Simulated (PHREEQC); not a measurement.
PHREEQC input (ion-association model, wateq4f.dat):

```
SOLUTION_SPECIES
  PO4-3 + 3H+ = H3PO4  # constants of phreeqc.dat
    -log_k 21.721
    -delta_h -10.1 kJ
SOLUTION 1
  temp 25
  units mol/kgw
  pH 7 charge
  F 0.15
  N(-3) 0.15
  P 0.024
  Na 0.044
  B 0.04
END
```

Output (species under 1e-12 mol/kgw left out):

```
Initial solution 1.

-----------------------------Solution composition------------------------------

	Elements           Molality       Moles

	B                 4.000e-02   4.000e-02
	F                 1.500e-01   1.500e-01
	N(-3)             1.500e-01   1.500e-01
	Na                4.400e-02   4.400e-02
	P                 2.400e-02   2.400e-02

----------------------------Description of solution----------------------------

                                       pH  =   7.362      Charge balance
                                       pe  =   4.000
                        Activity of water  =   0.993
                 Ionic strength (mol/kgw)  =   2.088e-01
                       Mass of water (kg)  =   1.000e+00
                 Total alkalinity (eq/kg)  =   2.000e-02
                       Temperature (°C)  =  25.00
                  Electrical balance (eq)  =  -1.948e-12
 Percent error, 100*(Cat-|An|)/(Cat+|An|)  =  -0.00
                               Iterations  =   6
                                  Total H  = 1.117583e+02
                                  Total O  = 5.572114e+01

----------------------------Distribution of species----------------------------

                                               Log       Log       Log    mole V
   Species          Molality    Activity  Molality  Activity     Gamma  cm³/mol

   OH-             3.250e-07   2.286e-07    -6.488    -6.641    -0.153     (0)
   H+              5.464e-08   4.349e-08    -7.262    -7.362    -0.099      0.00
   H2O             5.551e+01   9.932e-01     1.744    -0.003     0.000     18.07
B             4.000e-02
   H3BO3           3.595e-02   3.772e-02    -1.444    -1.423     0.021     (0)
   BF(OH)3-        2.245e-03   1.520e-03    -2.649    -2.818    -0.169     (0)
   BF2(OH)2-       1.066e-03   7.215e-04    -2.972    -3.142    -0.169     (0)
   H2BO3-          7.373e-04   4.991e-04    -3.132    -3.302    -0.169     (0)
   BF3OH-          5.179e-06   3.506e-06    -5.286    -5.455    -0.169     (0)
   BF4-            9.350e-08   6.329e-08    -7.029    -7.199    -0.169     (0)
F             1.500e-01
   F-              1.439e-01   1.012e-01    -0.842    -0.995    -0.153     (0)
   BF(OH)3-        2.245e-03   1.520e-03    -2.649    -2.818    -0.169     (0)
   NaF             1.721e-03   1.806e-03    -2.764    -2.743     0.021     (0)
   BF2(OH)2-       1.066e-03   7.215e-04    -2.972    -3.142    -0.169     (0)
   HF              6.291e-06   6.600e-06    -5.201    -5.180     0.021     (0)
   BF3OH-          5.179e-06   3.506e-06    -5.286    -5.455    -0.169     (0)
   HF2-            3.644e-06   2.563e-06    -5.438    -5.591    -0.153     (0)
   BF4-            9.350e-08   6.329e-08    -7.029    -7.199    -0.169     (0)
   H2F2            1.082e-10   1.135e-10    -9.966    -9.945     0.021     (0)
N(-3)         1.500e-01
   NH4+            1.486e-01   1.106e-01    -0.828    -0.956    -0.128     (0)
   NH3             1.450e-03   1.450e-03    -2.839    -2.839     0.000     (0)
Na            4.400e-02
   Na+             4.184e-02   3.102e-02    -1.378    -1.508    -0.130     (0)
   NaF             1.721e-03   1.806e-03    -2.764    -2.743     0.021     (0)
   NaHPO4-         4.405e-04   3.275e-04    -3.356    -3.485    -0.129     (0)
P             2.400e-02
   HPO4-2          1.846e-02   5.415e-03    -1.734    -2.266    -0.533     (0)
   H2PO4-          5.102e-03   3.793e-03    -2.292    -2.421    -0.129     (0)
   NaHPO4-         4.405e-04   3.275e-04    -3.356    -3.485    -0.129     (0)
   PO4-3           8.861e-07   5.613e-08    -6.053    -7.251    -1.198     (0)
   H3PO4           2.315e-08   2.429e-08    -7.636    -7.615     0.021     (0)

------------------------------Saturation indices-------------------------------

  Phase               SI** log IAP   log K(298 K,   1 atm)

  H2(g)           -22.72    -25.87   -3.15  H2
  H2O(g)           -1.51     -0.00    1.51  H2O
  NH3(g)           -4.61     -2.84    1.77  NH3
  O2(g)           -37.75    -40.64   -2.89  O2

**For a gas, SI = log10(fugacity). Fugacity = pressure * phi / 1 atm.
  For ideal gases, phi = 1.
```

This is a speciation only: nothing precipitates in the calculation. Complexes and solids missing from the database can't appear. H3PO4, which wateq4f.dat lacks, is added to it with the constant of phreeqc.dat. Real BF4- forms and hydrolyses slowly; the run takes it at equilibrium. Rows of some solids may be left out of the saturation table. The pe isn't typed and stays at its default of 4, so the indices of metals, sulfur and redox gases mean little.
